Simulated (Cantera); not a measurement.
Cantera run:

```python
import numpy as np
import cantera as ct

gas_names = [...]  # 123 gases of nasa_gas.yaml made of C, H, O, Si
cond_names = """
    C(gr) C6H6(L) C7H8(L) C8H18(L),n-octa H2O(s) H2O(L) Si(cr) Si(L) SiC(b) SiO2(Lqz) SiO2(hqz) SiO2(L)
""".split()


# ... load() reads the species with a 1 bar reference pressure and builds the phases ...
atoms = {
    'SiC': {'Si': 1, 'C': 1},
    'CO2': {'C': 1, 'O': 2},
    'H2': {'H': 2},
}
top_T = {'C(gr)': 4500, 'SiC(b)': 3050}  # K; cautious upper limits of use, not melting points


# ... equilibrate(T, P, feed) seeds the gas with the atoms and calls Mixture.equilibrate('TP', solver="vcs", rtol=1e-11, max_steps=5000) ...
results = []
P = 133.322  # Pa
for T in [1123, 1223, 1323, 1423, 1523, 1623, 1723, 1823, 1923]:
    for m in [0.046, 0.27, 0.49, 0.71, 0.93, 1.2, 1.4]:
        feed = {'SiC': 1, 'CO2': m, 'H2': 5.2}  # mol
        mix = equilibrate(T, P, feed)
        results.append((T, P, feed, dict(zip(mix.species_names, mix.species_moles))))

for T, P, feed, n in results:
    print(f"{T:7g} {feed['CO2']:10.4g}  " + (" + ".join(c for c in cond_names if n.get(c, 0) > 1e-12) or "gas only"))
```

It prints:

```
   1123      0.046  C(gr) + SiC(b) + SiO2(hqz)
   1123       0.27  C(gr) + SiC(b) + SiO2(hqz)
   1123       0.49  C(gr) + SiC(b) + SiO2(hqz)
   1123       0.71  C(gr) + SiC(b) + SiO2(hqz)
   1123       0.93  C(gr) + SiC(b) + SiO2(hqz)
   1123        1.2  C(gr) + SiO2(hqz)
   1123        1.4  C(gr) + SiO2(hqz)
   1223      0.046  SiC(b) + SiO2(hqz)
   1223       0.27  SiC(b) + SiO2(hqz)
   1223       0.49  C(gr) + SiC(b) + SiO2(hqz)
   1223       0.71  C(gr) + SiC(b) + SiO2(hqz)
   1223       0.93  C(gr) + SiC(b) + SiO2(hqz)
   1223        1.2  C(gr) + SiC(b) + SiO2(hqz)
   1223        1.4  C(gr) + SiO2(hqz)
   1323      0.046  SiC(b) + SiO2(hqz)
   1323       0.27  SiC(b) + SiO2(hqz)
   1323       0.49  SiC(b) + SiO2(hqz)
   1323       0.71  SiC(b) + SiO2(hqz)
   1323       0.93  SiC(b) + SiO2(hqz)
   1323        1.2  SiC(b) + SiO2(hqz)
   1323        1.4  SiC(b) + SiO2(hqz)
   1423      0.046  SiC(b)
   1423       0.27  SiC(b)
   1423       0.49  SiC(b) + SiO2(hqz)
   1423       0.71  SiC(b) + SiO2(hqz)
   1423       0.93  SiC(b) + SiO2(hqz)
   1423        1.2  SiC(b) + SiO2(hqz)
   1423        1.4  SiC(b) + SiO2(hqz)
   1523      0.046  SiC(b)
   1523       0.27  SiC(b)
   1523       0.49  SiC(b)
   1523       0.71  SiC(b)
   1523       0.93  SiC(b)
   1523        1.2  SiC(b)
   1523        1.4  SiC(b)
   1623      0.046  SiC(b)
   1623       0.27  SiC(b)
   1623       0.49  SiC(b)
   1623       0.71  SiC(b)
   1623       0.93  SiC(b)
   1623        1.2  SiC(b)
   1623        1.4  SiC(b)
   1723      0.046  SiC(b)
   1723       0.27  SiC(b)
   1723       0.49  SiC(b)
   1723       0.71  SiC(b)
   1723       0.93  SiC(b)
   1723        1.2  SiC(b)
   1723        1.4  SiC(b)
   1823      0.046  SiC(b)
   1823       0.27  SiC(b)
   1823       0.49  SiC(b)
   1823       0.71  SiC(b)
   1823       0.93  SiC(b)
   1823        1.2  SiC(b)
   1823        1.4  SiC(b)
   1923      0.046  SiC(b)
   1923       0.27  SiC(b)
   1923       0.49  SiC(b)
   1923       0.71  SiC(b)
   1923       0.93  SiC(b)
   1923        1.2  SiC(b)
   1923        1.4  SiC(b)
```

These are equilibrium values from Cantera (NASA tables, ideal gas, pure condensed phases), not measurements of a reactor. Mutual solubility and eutectic melting of coexisting phases are not modelled. The tables hold silica as quartz up to 1696 K and as liquid above; real silica turns to tridymite and cristobalite and melts near 1996 K.
